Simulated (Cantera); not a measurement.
A perfectly stirred reactor is fed with 3.55 % C2H6, 14.0 % O2, 82.5 % N2, equivalence ratio 0.89, at 11.0 bar; it is adiabatic with a 648 K inlet, and is followed from long to short residence time, starting on the burning branch (τ in s: 0.031, 0.016, 0.0084, 0.0044, 0.0023, 0.0012, 0.00061, 0.00032, 0.00017, 8.6e-05, 4.5e-05).

Computed with Cantera and GRI-Mech 3.0 (53 species, 325 reactions).

x: mole fraction; the columns are a selection and need not sum to one.

| τ (s) | T (K) | x C2H6 | x O2 | x C2H2 | x CO | x C2H4 | x C2H |
|---|---|---|---|---|---|---|---|
| 0.031 | 1998 | 4.66e-7 | 0.0151 | ___ | 0.000540 | 1.57e-6 | 4.06e-9 |
| 0.016 | 1995 | 8.29e-7 | 0.0152 | ___ | 0.000753 | 2.75e-6 | 7.14e-9 |
| 0.0084 | 1992 | 1.42e-6 | 0.0154 | ___ | 0.00107 | 4.63e-6 | 1.20e-8 |
| 0.0044 | 1986 | 2.40e-6 | 0.0157 | ___ | 0.00155 | 7.58e-6 | 1.95e-8 |
| 0.0023 | 1978 | 4.02e-6 | 0.0161 | ___ | 0.00223 | 1.21e-5 | 3.05e-8 |
| 0.0012 | 1968 | 6.68e-6 | 0.0167 | ___ | 0.00322 | 1.88e-5 | 4.58e-8 |
| 0.00061 | 1952 | 1.13e-5 | 0.0175 | ___ | 0.00465 | 2.88e-5 | 6.66e-8 |
| 0.00032 | 1932 | 1.90e-5 | 0.0187 | ___ | 0.00655 | 4.24e-5 | 9.03e-8 |
| 0.00017 | 1904 | 3.27e-5 | 0.0204 | ___ | 0.00916 | 6.22e-5 | 1.15e-7 |
| 8.6e-5 | 1861 | 6.40e-5 | 0.0234 | ___ | 0.0135 | 0.000101 | 1.42e-7 |
| 4.5e-5 | 648 | 0.0355 | 0.140 | <1e-12 | <1e-12 | <1e-12 | <1e-12 |

What belongs in the gaps?


- 0.031, x C2H2: 3.20e-6
- 0.016, x C2H2: 4.99e-6
- 0.0084, x C2H2: 7.33e-6
- 0.0044, x C2H2: 1.04e-5
- 0.0023, x C2H2: 1.41e-5
- 0.0012, x C2H2: 1.87e-5
- 0.00061, x C2H2: 2.43e-5
- 0.00032, x C2H2: 3.07e-5
- 0.00017, x C2H2: 3.87e-5
- 8.6e-5, x C2H2: 5.29e-5
